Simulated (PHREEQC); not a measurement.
A solution holds 0.015 mol/kgw KH2PO4, 5.2e-05 mol/kgw H2SO4 and 0.013 mol/kgw ZnSO4, at 17 °C. Closed to the air; pH follows from the charge balance.

Model: ion-association model, wateq4f.dat, run in PHREEQC.

Task: Give the saturation index SI = log(IAP/K) of Goslarite (ZnSO4:7H2O), Zincite(c) (ZnO), before anything precipitates. Which could form?

Result: Goslarite -2.74; Zincite(c) -5.23. All of them are undersaturated. (pH 4.36.)

H3PO4, which wateq4f.dat lacks, is added to it with the constant of phreeqc.dat. The database has no phosphate complexes of Zn.
